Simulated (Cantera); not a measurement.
Standard-state values (1 bar) from the NASA 1993 polynomials, evaluated with Cantera. Values are per mole of reaction as written; species without (g) are pure solids or liquids, kept so even where they would boil at 1 bar.

N₂(g) + CaO → N₂O(g) + Ca(g)

```
T (K)  ΔH° (kJ)  ΔS° (J/K)  ΔG° (kJ)  log10 K
-----  --------  ---------  --------  -------
1523      880.9      126.6     688.1   -23.60
1573          …          …         …        …
1623          …          …         …        …
1673      879.2      125.5     669.2   -20.89
1723      878.6      125.2     662.9   -20.10
1773          …          …         …        …
```

What belongs in the gaps?


- 1573, ΔH° (kJ): 880.4
- 1573, ΔS° (J/K): 126.2
- 1573, ΔG° (kJ): 681.8
- 1573, log10 K: -22.64
- 1623, ΔH° (kJ): 879.8
- 1623, ΔS° (J/K): 125.9
- 1623, ΔG° (kJ): 675.5
- 1623, log10 K: -21.74
- 1773, ΔH° (kJ): 878.0
- 1773, ΔS° (J/K): 124.8
- 1773, ΔG° (kJ): 656.7
- 1773, log10 K: -19.35
